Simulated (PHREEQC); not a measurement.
Part of a PHREEQC output (ion-association model, phreeqc.dat) (species under 1e-09 mol/kgw left out):

```
Initial solution 1.

-----------------------------Solution composition------------------------------

	Elements           Molality       Moles

	Cl                2.860e-03   2.860e-03
	Fe(2)             6.300e-04   6.300e-04
	N(-3)             8.700e-02   8.700e-02
	Na                1.600e-03   1.600e-03
	P                 1.500e-03   1.500e-03
	S(-2)             8.700e-02   8.700e-02

----------------------------Description of solution----------------------------

                                       pH  =   7.942      Charge balance
                                       pe  =   4.000
    Specific Conductance (µS/cm,  25°C)  = 9936
                        Density (g/cm³)  =   0.99827
                               Volume (L)  =   1.00650
                        Activity of water  =   0.997
                 Ionic strength (mol/kgw)  =   8.687e-02
                       Mass of water (kg)  =   1.000e+00
                 Total alkalinity (eq/kg)  =   8.550e-02
                       Temperature (°C)  =  25.00
                  Electrical balance (eq)  =   1.808e-12
 Percent error, 100*(Cat-|An|)/(Cat+|An|)  =   0.00
                               Iterations  =   9
                                  Total H  = 1.114519e+02
                                  Total O  = 5.551222e+01

----------------------------Distribution of species----------------------------

                                               Log       Log       Log    mole V
   Species          Molality    Activity  Molality  Activity     Gamma  cm³/mol

   OH-             1.144e-06   8.837e-07    -5.941    -6.054    -0.112     -3.77
   H+              1.374e-08   1.142e-08    -7.862    -7.942    -0.080      0.00
   H2O             5.551e+01   9.970e-01     1.744    -0.001     0.000     18.07
Cl            2.860e-03
   Cl-             2.860e-03   2.221e-03    -2.544    -2.653    -0.110     18.32
Fe(2)         6.300e-04
   Fe(HS)3-        5.644e-04   4.454e-04    -3.248    -3.351    -0.103     (0)
   Fe(HS)2         6.557e-05   6.690e-05    -4.183    -4.175     0.009     (0)
N(-3)         8.700e-02
   NH4+            8.389e-02   6.349e-02    -1.076    -1.197    -0.121     18.16
   NH3             3.106e-03   3.169e-03    -2.508    -2.499     0.009     24.42
Na            1.600e-03
   Na+             1.598e-03   1.268e-03    -2.796    -2.897    -0.101     -1.12
   NaHPO4-         1.676e-06   1.336e-06    -5.776    -5.874    -0.099     39.76
P             1.500e-03
   HPO4-2          1.373e-03   5.403e-04    -2.862    -3.267    -0.405      7.70
   H2PO4-          1.247e-04   9.937e-05    -3.904    -4.003    -0.099     33.55
   NaHPO4-         1.676e-06   1.336e-06    -5.776    -5.874    -0.099     39.76
   PO4-3           2.015e-07   2.133e-08    -6.696    -7.671    -0.975    -21.09
S(-2)         8.700e-02
   HS-             7.919e-02   6.115e-02    -1.101    -1.214    -0.112     20.85
   H2S             5.984e-03   6.105e-03    -2.223    -2.214     0.009     37.16
   Fe(HS)3-        5.644e-04   4.454e-04    -3.248    -3.351    -0.103     (0)
   Fe(HS)2         6.557e-05   6.690e-05    -4.183    -4.175     0.009     (0)
   S-2             1.644e-06   6.468e-07    -5.784    -6.189    -0.405     (0)

------------------------------Saturation indices-------------------------------

  Phase               SI** log IAP   log K(298 K,   1 atm)

  FeS(ppt)         -0.05     -3.97   -3.92  FeS
  H2(g)           -23.93    -27.03   -3.10  H2
  H2O(g)           -1.50     -0.00    1.50  H2O
  H2S(g)           -1.16     -9.16   -7.99  H2S
  Halite           -7.12     -5.55    1.57  NaCl
  Mackinawite       0.68     -3.97   -4.65  FeS
  NH3(g)           -4.30     -2.50    1.80  NH3
  O2(g)           -35.42    -38.31   -2.89  O2
  Pyrite           29.24     10.76  -18.48  FeS2
  Sulfur           16.79     21.67    4.88  S
  Vivianite       -11.44    -47.44  -36.00  Fe3(PO4)2:8H2O

**For a gas, SI = log10(fugacity). Fugacity = pressure * phi / 1 atm.
  For ideal gases, phi = 1.
```

What share of the Fe does its main species hold, and what mean charge does dissolved Fe carry?

Fe(HS)3- holds 90 % of the Fe; over all its species the charge per Fe is -0.90.

This is a speciation only: nothing precipitates in the calculation. Saturation is exceeded, for instance for Mackinawite; the values hold only as long as no solid forms. Complexes and solids missing from the database can't appear. Rows of some solids may be left out of the saturation table. The pe isn't typed and stays at its default of 4, so the indices of metals, sulfur and redox gases mean little.
